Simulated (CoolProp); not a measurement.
The fluid at 298.15 K and 4.9 MPa flows at 3.1 m/s in a round tube of 50 mm bore and 0.25 µm roughness, fully developed (64/Re and Nu = 3.66 if laminar; Colebrook and Gnielinski if turbulent). The same conditions are run with several fluids, on thermodynamics alone (safety and materials aside).

The numbers come from the reference Helmholtz-energy equation of state of each fluid (c-C4F8 (RC318): Platzer 1990; n-decane: Lemmon 2006; propylene: Lemmon 2013; R1234yf: Lemmon 2022; benzene: Thol 2012) in CoolProp. The equations of Platzer and Polt are older, rougher fits.

```csv
fluid,Reynolds number,Darcy friction factor,pressure drop (Pa/m),heat-transfer coefficient (W/(m² K)),mass flow (kg/h)
c-C4F8 (RC318),583000,0.0129,1890,3660,33500
n-decane,126000,0.0172,1210,2650,16000
propylene,791000,0.0122,608,4620,11300
R1234yf,1070000,0.0116,1250,4290,24500
benzene,217000,0.0154,1300,3480,19200
```

Transport values come from each fluid's own correlations; those of c-C4F8 (RC318), propylene, R1234yf are estimates that may be off by 10 % or more.
